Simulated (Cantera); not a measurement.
Standard-state values (1 bar) from the NASA 1993 polynomials, evaluated with Cantera. Values are per mole of reaction as written; species without (g) are pure solids or liquids, kept so even where they would boil at 1 bar.

2 C + 3 NiS₂ → Ni₃S₂ + 2 CS₂(g), with ΔH° = 411.7 kJ and ΔS° = 382.4 J/K at 300 K.

Q: How far is the shortcut ΔG° ≈ ΔH°(300 K) − T·ΔS°(300 K) from the full temperature-dependent value at 675, 875, 1075, 1275, 1475, 1675, 1875, 2075, 2275, 2475, 2675 K?

A: 
```
T (K)  shortcut (kJ)  full (kJ)  difference (kJ)  difference in log10 K                condensed phases
-----  -------------  ---------  ---------------  ---------------------  ------------------------------
675            153.6      156.4             -2.8                   0.22  C(graphite), NiS₂(s), Ni₃S₂(s)
875             77.1       79.8             -2.7                   0.16  C(graphite), NiS₂(s), Ni₃S₂(s)
1075             0.6       -7.7              8.3                  -0.41  C(graphite), NiS₂(s), Ni₃S₂(l)
1275           -75.8      -98.9             23.1                  -0.94  C(graphite), NiS₂(s), Ni₃S₂(l)
1475          -152.3     -159.9              7.5                  -0.27  C(graphite), NiS₂(l), Ni₃S₂(l)
1675          -228.8     -219.9             -8.9                   0.28  C(graphite), NiS₂(l), Ni₃S₂(l)
1875          -305.3     -279.8            -25.5                   0.71  C(graphite), NiS₂(l), Ni₃S₂(l)
2075          -381.7     -339.5            -42.2                   1.06  C(graphite), NiS₂(l), Ni₃S₂(l)
2275          -458.2     -399.2            -59.0                   1.35  C(graphite), NiS₂(l), Ni₃S₂(l)
2475          -534.7     -458.7            -75.9                   1.60  C(graphite), NiS₂(l), Ni₃S₂(l)
2675          -611.1     -518.2            -93.0                   1.82  C(graphite), NiS₂(l), Ni₃S₂(l)
```
The shortcut ignores heat capacities and the phase changes listed.
